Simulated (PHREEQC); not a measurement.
PHREEQC input (ion-association model, phreeqc.dat):

```
SOLUTION 1
  temp 3.7
  units mol/kgw
  pH 7 charge
  P 0.0027
  K 0.0027
  F 0.1
  Na 0.10038
  Cl 0.00038
END
```

Output (species under 1e-10 mol/kgw left out):

```
Initial solution 1.

-----------------------------Solution composition------------------------------

	Elements           Molality       Moles

	Cl                3.800e-04   3.800e-04
	F                 1.000e-01   1.000e-01
	K                 2.700e-03   2.700e-03
	Na                1.004e-01   1.004e-01
	P                 2.700e-03   2.700e-03

----------------------------Description of solution----------------------------

                                       pH  =   5.757      Charge balance
                                       pe  =   4.000
    Specific Conductance (µS/cm,   4°C)  = 4936
                        Density (g/cm³)  =   1.00485
                               Volume (L)  =   0.99974
                        Activity of water  =   0.997
                 Ionic strength (mol/kgw)  =   1.000e-01
                       Mass of water (kg)  =   1.000e+00
                 Total alkalinity (eq/kg)  =  -1.174e-17
                       Temperature (°C)  =   3.70
                  Electrical balance (eq)  =   2.679e-15
 Percent error, 100*(Cat-|An|)/(Cat+|An|)  =   0.00
                               Iterations  =   8
                                  Total H  = 1.110178e+02
                                  Total O  = 5.551702e+01

----------------------------Distribution of species----------------------------

                                               Log       Log       Log    mole V
   Species          Molality    Activity  Molality  Activity     Gamma  cm³/mol

   H+              2.111e-06   1.751e-06    -5.676    -5.757    -0.081      0.00
   OH-             1.222e-09   9.382e-10    -8.913    -9.028    -0.115     -5.34
   H2O             5.551e+01   9.966e-01     1.744    -0.002     0.000     18.02
Cl            3.800e-04
   Cl-             3.800e-04   2.937e-04    -3.420    -3.532    -0.112     17.07
F             1.000e-01
   F-              9.658e-02   7.416e-02    -1.015    -1.130    -0.115     -1.79
   NaF             3.206e-03   3.281e-03    -2.494    -2.484     0.010      6.12
   HF              1.321e-04   1.352e-04    -3.879    -3.869     0.010     11.12
   HF2-            3.898e-05   3.070e-05    -4.409    -4.513    -0.104     20.64
K             2.700e-03
   K+              2.700e-03   2.080e-03    -2.569    -2.682    -0.113      8.23
   KHPO4-          3.194e-07   2.535e-07    -6.496    -6.596    -0.100     40.44
Na            1.004e-01
   Na+             9.716e-02   7.688e-02    -1.013    -1.114    -0.102     -2.65
   NaF             3.206e-03   3.281e-03    -2.494    -2.484     0.010      6.12
   NaHPO4-         1.180e-05   9.369e-06    -4.928    -5.028    -0.100     39.16
P             2.700e-03
   H2PO4-          2.526e-03   2.005e-03    -2.598    -2.698    -0.100     33.93
   HPO4-2          1.615e-04   6.250e-05    -3.792    -4.204    -0.412      7.88
   NaHPO4-         1.180e-05   9.369e-06    -4.928    -5.028    -0.100     39.16
   H3PO4           3.844e-07   3.933e-07    -6.415    -6.405     0.010     45.75
   KHPO4-          3.194e-07   2.535e-07    -6.496    -6.596    -0.100     40.44
   PO4-3           1.006e-10   1.017e-11    -9.998   -10.993    -0.995    -19.76

------------------------------Saturation indices-------------------------------

  Phase               SI** log IAP   log K(276 K,   1 atm)

  H2(g)           -19.54    -22.56   -3.03  H2
  H2O(g)           -2.10     -0.00    2.10  H2O
  Halite           -6.20     -4.65    1.55  NaCl
  O2(g)           -51.96    -54.66   -2.70  O2
  Sylvite          -7.00     -6.21    0.79  KCl

**For a gas, SI = log10(fugacity). Fugacity = pressure * phi / 1 atm.
  For ideal gases, phi = 1.
```

This is a speciation only: nothing precipitates in the calculation. At this temperature some constants are extrapolated from 25 °C, and those without enthalpy data are left unchanged. Rows of some solids may be left out of the saturation table. The pe isn't typed and stays at its default of 4, so the indices of metals, sulfur and redox gases mean little. Solids whose constants lack an enthalpy keep their 25 °C log K in the table.
